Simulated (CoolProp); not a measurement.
The fluid at 232.03 K and 0.437 MPa flows at 9.1 m/s in a round tube of 25 mm bore and 15 µm roughness, fully developed (64/Re and Nu = 3.66 if laminar; Colebrook and Gnielinski if turbulent). The same conditions are run with several fluids, on thermodynamics alone (safety and materials aside).

Values from CoolProp's reference Helmholtz-energy equation of state of each fluid (CH2F2 (R32): Tillner-Roth 1997; R407C: Lemmon 2003; m-xylene: Zhou 2012; R1234ze(E): Thol 2016; ammonia: Gao 2020). Blends and air are pseudo-pure fits.

Problem. Rank CH2F2 (R32), R407C, m-xylene, R1234ze(E), ammonia by Reynolds number, highest first.

Solution. CH2F2 (R32) (1040000), R407C (891000), R1234ze(E) (676000), ammonia (551000), m-xylene (126000)

| fluid | Darcy friction factor | pressure drop (Pa/m) | heat-transfer coefficient (W/(m² K)) | mass flow (kg/h) |
|---|---|---|---|---|
| CH2F2 (R32) | 0.0178 | 35000 | 27000 | 19000 |
| R407C | 0.0179 | 40700 | 19100 | 22100 |
| m-xylene | 0.0202 | 30600 | 6860 | 14700 |
| R1234ze(E) | 0.0180 | 40500 | 14900 | 21800 |
| ammonia | 0.0182 | 20800 | 48700 | 11100 |

Transport values come from each fluid's own correlations; those of CH2F2 (R32), R1234ze(E) are estimates that may be off by 10 % or more.
